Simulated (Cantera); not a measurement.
## Gas-phase reforming

An isothermal, constant-pressure homogeneous reactor starts with 62.1 % CH₄, 37.9 % H₂O, at 1725 K and 2.07 atm.

Detailed kinetics in Cantera: GRI-Mech 3.0 (53 species, 325 reactions). GRI-Mech 3.0 stops at C3 and has no aromatics, soot or wall deposition, so with more carbon than oxygen in the feed, carbon stays in small species such as C2H2 where larger ones or solid carbon would form.

```
t (s)      x CH₄     x H₂O    x CH₂  x CH₂CO    x H₂O₂   x C₂H₄
--------  ------  --------  -------  -------  --------  -------
0.000400   0.531     0.364  4.08e-7  4.76e-6  5.36e-12   0.0180
0.00104    0.423     0.337  2.85e-7  2.89e-5  3.68e-12   0.0173
0.00271    0.293     0.302  2.09e-7  5.04e-5  2.61e-12  0.00864
0.00704    0.174     0.269  1.60e-7  5.85e-5  2.02e-12  0.00646
0.0183    0.0912     0.238  1.26e-7  5.76e-5  1.65e-12  0.00672
0.0477    0.0542     0.201  9.75e-8  4.73e-5  1.22e-12  0.00688
0.124     0.0451     0.150  6.74e-8  2.95e-5    <1e-12  0.00620
0.323     0.0396    0.0894  4.03e-8  1.35e-5    <1e-12  0.00501
0.839     0.0339    0.0379  2.32e-8  4.55e-6    <1e-12  0.00378
2.18      0.0299   0.00840  1.58e-8  1.35e-6    <1e-12  0.00300
5.68      0.0287  0.000342  1.41e-8  7.18e-7    <1e-12  0.00277
14.8      0.0286   4.82e-6  1.40e-8  6.93e-7    <1e-12  0.00276
38.4      0.0286   4.72e-6  1.40e-8  6.93e-7    <1e-12  0.00276
100       0.0286   4.72e-6  1.40e-8  6.93e-7    <1e-12  0.00276
```
x: mole fraction; the columns are a selection and need not sum to one.

Equilibrium at this temperature and pressure: CH₄ 0.0286, H₂O 4.77e-6, CH₂ 1.40e-8, CH₂CO 6.94e-7, H₂O₂ <1e-12, C₂H₄ 0.00276 (gas phase only).
